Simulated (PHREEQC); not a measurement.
PHREEQC input (ion-association model, phreeqc.dat):

```
SOLUTION 1
  temp 20
  units mmol/kgw
  pH 7 charge
  N(5) 24
  Cl 0.654
  Na 0.054
  Cu(2) 0.3
END
```

Output (species under 1e-10 mol/kgw left out):

```
Initial solution 1.

-----------------------------Solution composition------------------------------

	Elements           Molality       Moles

	Cl                6.540e-04   6.540e-04
	Cu(2)             3.000e-04   3.000e-04
	N(5)              2.400e-02   2.400e-02
	Na                5.400e-05   5.400e-05

----------------------------Description of solution----------------------------

                                       pH  =   1.674      Charge balance
                                       pe  =   4.000
    Specific Conductance (µS/cm,  20°C)  = 8159
                        Density (g/cm³)  =   0.99906
                               Volume (L)  =   1.00250
                        Activity of water  =   0.999
                 Ionic strength (mol/kgw)  =   2.495e-02
                       Mass of water (kg)  =   1.000e+00
                 Total alkalinity (eq/kg)  =  -2.400e-02
                       Temperature (°C)  =  20.00
                  Electrical balance (eq)  =   3.786e-13
 Percent error, 100*(Cat-|An|)/(Cat+|An|)  =   0.00
                               Iterations  =  10
                                  Total H  = 1.110364e+02
                                  Total O  = 5.557822e+01

----------------------------Distribution of species----------------------------

                                               Log       Log       Log    mole V
   Species          Molality    Activity  Molality  Activity     Gamma  cm³/mol

   H+              2.400e-02   2.117e-02    -1.620    -1.674    -0.055      0.00
   H2O             5.551e+01   9.992e-01     1.744    -0.000     0.000     18.05
Cl            6.540e-04
   Cl-             6.538e-04   5.605e-04    -3.185    -3.251    -0.067     18.02
   CuCl+           2.342e-07   2.011e-07    -6.630    -6.697    -0.066      2.14
Cu(2)         3.000e-04
   Cu+2            2.998e-04   1.710e-04    -3.523    -3.767    -0.244    -26.23
   CuCl+           2.342e-07   2.011e-07    -6.630    -6.697    -0.066      2.14
N(5)          2.400e-02
   NO3-            2.400e-02   2.047e-02    -1.620    -1.689    -0.069     29.09
Na            5.400e-05
   Na+             5.400e-05   4.661e-05    -4.268    -4.332    -0.064     -1.58

------------------------------Saturation indices-------------------------------

  Phase               SI** log IAP   log K(293 K,   1 atm)

  H2(g)           -11.39    -14.48   -3.09  H2
  H2O(g)           -1.63     -0.00    1.63  H2O
  Halite           -9.15     -7.58    1.57  NaCl
  O2(g)           -62.21    -65.07   -2.85  O2

**For a gas, SI = log10(fugacity). Fugacity = pressure * phi / 1 atm.
  For ideal gases, phi = 1.
```

Precipitation was switched off in this run. Rows of some solids may be left out of the saturation table. The pe isn't typed and stays at its default of 4, so the indices of metals, sulfur and redox gases mean little.
